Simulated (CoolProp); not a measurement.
The fluid at 298.15 K and 5.5 MPa is throttled through a valve to 0.839 MPa with no heat exchange. The same conditions are run with several fluids, on thermodynamics alone (safety and materials aside).

Computed with CoolProp (reference Helmholtz-energy equation of state of each fluid (carbonyl sulfide: Lemmon 2006; n-dodecane: Lemmon 2004; cis-2-butene: Lemmon 2005; propylene glycol: Eisenbach 2021; R115: Lemmon 2016)).

Problem. Rank carbonyl sulfide, n-dodecane, cis-2-butene, propylene glycol, R115 by temperature change (K), highest first.

Solution. n-dodecane (+2.0), cis-2-butene (+1.5), propylene glycol (+1.4), R115 (-2.8), carbonyl sulfide (-16.1)

| fluid | final phase | final density (kg/m³) |
|---|---|---|
| carbonyl sulfide | two-phase, vapour fraction 0.085 | 230 |
| n-dodecane | liquid | 745 |
| cis-2-butene | liquid | 615 |
| propylene glycol | liquid | 1030 |
| R115 | two-phase, vapour fraction 0.030 | 830 |
